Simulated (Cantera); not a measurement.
Cantera run:

```python
import numpy as np
import cantera as ct

gas_names = """
    CL CLO CL2 Fe FeCL FeCL2 FeCL3 FeO Fe(OH)2 Fe2CL4 Fe2CL6 H HCL HOCL HO2 H2 H2O H2O2 O OH O2 O3
""".split()
cond_names = """
    Fe(a) Fe(c) Fe(d) Fe(L) FeCL2(s) FeCL2(L) FeCL3(s) FeCL3(L) FeO(s) FeO(L) Fe(OH)2(s) Fe(OH)3(s)
    Fe2O3(s) Fe3O4(s) H2O(s) H2O(L)
""".split()


# ... load() reads the species with a 1 bar reference pressure and builds the phases ...
atoms = {
    'Fe2O3': {'Fe': 2, 'O': 3},
    'Cl2': {'CL': 2},
    'H2': {'H': 2},
}
top_T = {'Fe2O3(s)': 1830, 'Fe3O4(s)': 1870}  # K; cautious upper limits of use, not melting points


# ... equilibrate(T, P, feed) seeds the gas with the atoms and calls Mixture.equilibrate('TP', solver="gibbs", rtol=1e-10, max_steps=50000) ...
results = []
P = 9000  # Pa
for T in [875, 975, 1075, 1175, 1275, 1375, 1475, 1575, 1675]:
    for m in [0.038, 0.052, 0.067, 0.081, 0.096, 0.11, 0.12, 0.14, 0.15, 0.17, 0.18, 0.2]:
        feed = {'Fe2O3': 1, 'Cl2': m, 'H2': 0.084}  # mol
        mix = equilibrate(T, P, feed)
        results.append((T, P, feed, dict(zip(mix.species_names, mix.species_moles))))

for T, P, feed, n in results:
    print(f"{T:7g} {feed['Cl2']:10.4g}  " + (" + ".join(c for c in cond_names if n.get(c, 0) > 1e-12) or "gas only"))
```

Result:

```
    875      0.038  Fe2O3(s) + Fe3O4(s)
    875      0.052  Fe2O3(s) + Fe3O4(s)
    875      0.067  Fe2O3(s) + Fe3O4(s)
    875      0.081  Fe2O3(s) + Fe3O4(s)
    875      0.096  Fe2O3(s)
    875       0.11  Fe2O3(s)
    875       0.12  Fe2O3(s)
    875       0.14  Fe2O3(s)
    875       0.15  Fe2O3(s)
    875       0.17  Fe2O3(s)
    875       0.18  Fe2O3(s)
    875        0.2  Fe2O3(s)
    975      0.038  Fe2O3(s) + Fe3O4(s)
    975      0.052  Fe2O3(s) + Fe3O4(s)
    975      0.067  Fe2O3(s) + Fe3O4(s)
    975      0.081  Fe2O3(s) + Fe3O4(s)
    975      0.096  Fe2O3(s)
    975       0.11  Fe2O3(s)
    975       0.12  Fe2O3(s)
    975       0.14  Fe2O3(s)
    975       0.15  Fe2O3(s)
    975       0.17  Fe2O3(s)
    975       0.18  Fe2O3(s)
    975        0.2  Fe2O3(s)
   1075      0.038  Fe2O3(s) + Fe3O4(s)
   1075      0.052  Fe2O3(s) + Fe3O4(s)
   1075      0.067  Fe2O3(s) + Fe3O4(s)
   1075      0.081  Fe2O3(s)
   1075      0.096  Fe2O3(s)
   1075       0.11  Fe2O3(s)
   1075       0.12  Fe2O3(s)
   1075       0.14  Fe2O3(s)
   1075       0.15  Fe2O3(s)
   1075       0.17  Fe2O3(s)
   1075       0.18  Fe2O3(s)
   1075        0.2  Fe2O3(s)
   1175      0.038  Fe2O3(s) + Fe3O4(s)
   1175      0.052  Fe2O3(s) + Fe3O4(s)
   1175      0.067  Fe2O3(s) + Fe3O4(s)
   1175      0.081  Fe2O3(s)
   1175      0.096  Fe2O3(s)
   1175       0.11  Fe2O3(s)
   1175       0.12  Fe2O3(s)
   1175       0.14  Fe2O3(s)
   1175       0.15  Fe2O3(s)
   1175       0.17  Fe2O3(s)
   1175       0.18  Fe2O3(s)
   1175        0.2  Fe2O3(s)
   1275      0.038  Fe2O3(s) + Fe3O4(s)
   1275      0.052  Fe2O3(s) + Fe3O4(s)
   1275      0.067  Fe2O3(s) + Fe3O4(s)
   1275      0.081  Fe2O3(s)
   1275      0.096  Fe2O3(s)
   1275       0.11  Fe2O3(s)
   1275       0.12  Fe2O3(s)
   1275       0.14  Fe2O3(s)
   1275       0.15  Fe2O3(s)
   1275       0.17  Fe2O3(s)
   1275       0.18  Fe2O3(s)
   1275        0.2  Fe2O3(s)
   1375      0.038  Fe2O3(s) + Fe3O4(s)
   1375      0.052  Fe2O3(s) + Fe3O4(s)
   1375      0.067  Fe2O3(s) + Fe3O4(s)
   1375      0.081  Fe2O3(s)
   1375      0.096  Fe2O3(s)
   1375       0.11  Fe2O3(s)
   1375       0.12  Fe2O3(s)
   1375       0.14  Fe2O3(s)
   1375       0.15  Fe2O3(s)
   1375       0.17  Fe2O3(s)
   1375       0.18  Fe2O3(s)
   1375        0.2  Fe2O3(s)
   1475      0.038  Fe2O3(s) + Fe3O4(s)
   1475      0.052  Fe2O3(s) + Fe3O4(s)
   1475      0.067  Fe2O3(s) + Fe3O4(s)
   1475      0.081  Fe2O3(s) + Fe3O4(s)
   1475      0.096  Fe2O3(s)
   1475       0.11  Fe2O3(s)
   1475       0.12  Fe2O3(s)
   1475       0.14  Fe2O3(s)
   1475       0.15  Fe2O3(s)
   1475       0.17  Fe2O3(s)
   1475       0.18  Fe2O3(s)
   1475        0.2  Fe2O3(s)
   1575      0.038  Fe2O3(s) + Fe3O4(s)
   1575      0.052  Fe2O3(s) + Fe3O4(s)
   1575      0.067  Fe2O3(s) + Fe3O4(s)
   1575      0.081  Fe2O3(s) + Fe3O4(s)
   1575      0.096  Fe2O3(s) + Fe3O4(s)
   1575       0.11  Fe2O3(s) + Fe3O4(s)
   1575       0.12  Fe2O3(s) + Fe3O4(s)
   1575       0.14  Fe2O3(s) + Fe3O4(s)
   1575       0.15  Fe2O3(s) + Fe3O4(s)
   1575       0.17  Fe2O3(s) + Fe3O4(s)
   1575       0.18  Fe2O3(s) + Fe3O4(s)
   1575        0.2  Fe2O3(s) + Fe3O4(s)
   1675      0.038  Fe3O4(s)
   1675      0.052  Fe3O4(s)
   1675      0.067  Fe3O4(s)
   1675      0.081  Fe3O4(s)
   1675      0.096  Fe3O4(s)
   1675       0.11  Fe3O4(s)
   1675       0.12  Fe3O4(s)
   1675       0.14  Fe3O4(s)
   1675       0.15  Fe3O4(s)
   1675       0.17  Fe3O4(s)
   1675       0.18  Fe3O4(s)
   1675        0.2  Fe3O4(s)
```

Equilibrium computed with Cantera from the NASA thermochemical tables; the gas is ideal and each condensed phase is pure. Mutual solubility and eutectic melting of coexisting phases are not modelled. Condensed phases not in the tables: FeOCl.
